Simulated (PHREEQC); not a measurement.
Part of a PHREEQC output (ion-association model, wateq4f.dat) (species under 1e-09 mol/kgw left out):

```
Initial solution 1.

-----------------------------Solution composition------------------------------

	Elements           Molality       Moles

	Cl                4.400e-01   4.400e-01
	Cu(2)             2.200e-01   2.200e-01
	F                 4.300e-03   4.300e-03
	S(6)              7.100e-02   7.100e-02
	Zn                7.100e-02   7.100e-02

----------------------------Description of solution----------------------------

                                       pH  =   2.891      Charge balance
                                       pe  =   4.000
                        Activity of water  =   0.988
                 Ionic strength (mol/kgw)  =   6.691e-01
                       Mass of water (kg)  =   1.000e+00
                 Total alkalinity (eq/kg)  =  -4.300e-03
                       Temperature (°C)  =  25.00
                  Electrical balance (eq)  =   1.404e-10
 Percent error, 100*(Cat-|An|)/(Cat+|An|)  =   0.00
                               Iterations  =  10
                                  Total H  = 1.110167e+02
                                  Total O  = 5.579022e+01

----------------------------Distribution of species----------------------------

                                               Log       Log       Log    mole V
   Species          Molality    Activity  Molality  Activity     Gamma  cm³/mol

   H+              1.704e-03   1.287e-03    -2.769    -2.891    -0.122      0.00
   H2O             5.551e+01   9.880e-01     1.744    -0.005     0.000     18.07
Cl            4.400e-01
   Cl-             3.827e-01   2.387e-01    -0.417    -0.622    -0.205     (0)
   CuCl+           3.550e-02   2.235e-02    -1.450    -1.651    -0.201     (0)
   ZnCl+           1.073e-02   6.752e-03    -1.969    -2.171    -0.201     (0)
   CuCl2           2.456e-03   2.865e-03    -2.610    -2.543     0.067     (0)
   ZnCl2           1.447e-03   1.688e-03    -2.840    -2.773     0.067     (0)
   ZnCl3-          7.182e-04   4.521e-04    -3.144    -3.345    -0.201     (0)
   ZnCl4-2         2.787e-04   5.408e-05    -3.555    -4.267    -0.712     (0)
   CuCl3-          3.855e-06   2.426e-06    -5.414    -5.615    -0.201     (0)
   ZnOHCl          5.468e-08   6.379e-08    -7.262    -7.195     0.067     (0)
   CuCl4-2         1.496e-08   2.903e-09    -7.825    -8.537    -0.712     (0)
Cu(2)         2.200e-01
   Cu+2            1.514e-01   3.478e-02    -0.820    -1.459    -0.639     (0)
   CuCl+           3.550e-02   2.235e-02    -1.450    -1.651    -0.201     (0)
   CuSO4           2.980e-02   3.476e-02    -1.526    -1.459     0.067     (0)
   CuCl2           2.456e-03   2.865e-03    -2.610    -2.543     0.067     (0)
   CuF+            8.322e-04   6.211e-04    -3.080    -3.207    -0.127     (0)
   CuCl3-          3.855e-06   2.426e-06    -5.414    -5.615    -0.201     (0)
   CuOH+           4.243e-07   2.671e-07    -6.372    -6.573    -0.201     (0)
   Cu2(OH)2+2      1.006e-07   3.121e-08    -6.997    -7.506    -0.508     (0)
   CuCl4-2         1.496e-08   2.903e-09    -7.825    -8.537    -0.712     (0)
F             4.300e-03
   HF              1.623e-03   1.894e-03    -2.790    -2.723     0.067     (0)
   F-              1.610e-03   9.814e-04    -2.793    -3.008    -0.215     (0)
   CuF+            8.322e-04   6.211e-04    -3.080    -3.207    -0.127     (0)
   ZnF+            1.952e-04   1.457e-04    -3.710    -3.837    -0.127     (0)
   HF2-            1.170e-05   7.130e-06    -4.932    -5.147    -0.215     (0)
   H2F2            8.009e-06   9.344e-06    -5.096    -5.029     0.067     (0)
S(6)          7.100e-02
   CuSO4           2.980e-02   3.476e-02    -1.526    -1.459     0.067     (0)
   SO4-2           2.683e-02   4.895e-03    -1.571    -2.310    -0.739     (0)
   ZnSO4           1.034e-02   1.206e-02    -1.986    -1.919     0.067     (0)
   Zn(SO4)2-2      1.547e-03   4.798e-04    -2.811    -3.319    -0.508     (0)
   HSO4-           9.458e-04   6.123e-04    -3.024    -3.213    -0.189     (0)
Zn            7.100e-02
   Zn+2            4.575e-02   1.051e-02    -1.340    -1.978    -0.639     (0)
   ZnCl+           1.073e-02   6.752e-03    -1.969    -2.171    -0.201     (0)
   ZnSO4           1.034e-02   1.206e-02    -1.986    -1.919     0.067     (0)
   Zn(SO4)2-2      1.547e-03   4.798e-04    -2.811    -3.319    -0.508     (0)
   ZnCl2           1.447e-03   1.688e-03    -2.840    -2.773     0.067     (0)
   ZnCl3-          7.182e-04   4.521e-04    -3.144    -3.345    -0.201     (0)
   ZnCl4-2         2.787e-04   5.408e-05    -3.555    -4.267    -0.712     (0)
   ZnF+            1.952e-04   1.457e-04    -3.710    -3.837    -0.127     (0)
   ZnOHCl          5.468e-08   6.379e-08    -7.262    -7.195     0.067     (0)
   ZnOH+           1.186e-08   8.849e-09    -7.926    -8.053    -0.127     (0)

------------------------------Saturation indices-------------------------------

  Phase               SI** log IAP   log K(298 K,   1 atm)

  Antlerite        -3.44      4.85    8.29  Cu3(OH)4SO4
  Atacamite        -2.22      5.12    7.34  Cu2(OH)3Cl
  Bianchite        -2.56     -4.32   -1.76  ZnSO4:6H2O
  Brochantite      -6.17      9.17   15.34  Cu4(OH)6SO4
  Chalcanthite     -1.16     -3.80   -2.64  CuSO4:5H2O
  Cu(OH)2          -4.33      4.31    8.64  Cu(OH)2
  CuF2             -6.86     -7.48   -0.62  CuF2
  CuF2:2H2O        -2.94     -7.49   -4.55  CuF2:2H2O
  CuOCuSO4        -10.98      0.55   11.53  CuO:CuSO4
  CuSO4            -6.78     -3.77    3.01  CuSO4
  Goslarite        -2.37     -4.33   -1.96  ZnSO4:7H2O
  H2(g)           -13.78    -16.93   -3.15  H2
  H2O(g)           -1.52     -0.01    1.51  H2O
  Langite          -7.63      9.16   16.79  Cu4(OH)6SO4:H2O
  Melanothallite   -6.43     -2.70    3.73  CuCl2
  O2(g)           -55.64    -58.53   -2.89  O2
  Tenorite         -3.30      4.32    7.62  CuO
  Zincite(c)       -7.34      3.80   11.14  ZnO
  Zincosite        -7.30     -4.29    3.01  ZnSO4
  Zn(OH)2-a        -8.66      3.79   12.45  Zn(OH)2
  Zn(OH)2-b        -7.96      3.79   11.75  Zn(OH)2
  Zn(OH)2-c        -8.41      3.79   12.20  Zn(OH)2
  Zn(OH)2-e        -7.71      3.79   11.50  Zn(OH)2
  Zn(OH)2-g        -7.92      3.79   11.71  Zn(OH)2
  Zn2(OH)2SO4      -8.00     -0.50    7.50  Zn2(OH)2SO4
  Zn2(OH)3Cl      -11.12      4.08   15.20  Zn2(OH)3Cl
  Zn3O(SO4)2      -23.80     -4.78   19.02  ZnO:2ZnSO4
  Zn4(OH)6SO4     -21.31      7.09   28.40  Zn4(OH)6SO4
  Zn5(OH)8Cl2     -26.55     11.95   38.50  Zn5(OH)8Cl2
  ZnCl2           -10.25     -3.22    7.03  ZnCl2
  ZnF2             -6.47     -7.99   -1.52  ZnF2
  ZnMetal         -35.74     -9.98   25.76  Zn
  ZnO(a)           -7.51      3.80   11.31  ZnO
  ZnSO4:H2O        -3.72     -4.29   -0.57  ZnSO4:H2O

**For a gas, SI = log10(fugacity). Fugacity = pressure * phi / 1 atm.
  For ideal gases, phi = 1.
```

Question: What share of the F does its main species hold, and what mean charge does dissolved F carry?

Answer: HF holds 38 % of the F; over all its species the charge per F is -0.14.

This is a speciation only: nothing precipitates in the calculation. Species that the database lacks are ignored. Rows of some solids may be left out of the saturation table. The pe isn't typed and stays at its default of 4, so the indices of metals, sulfur and redox gases mean little.
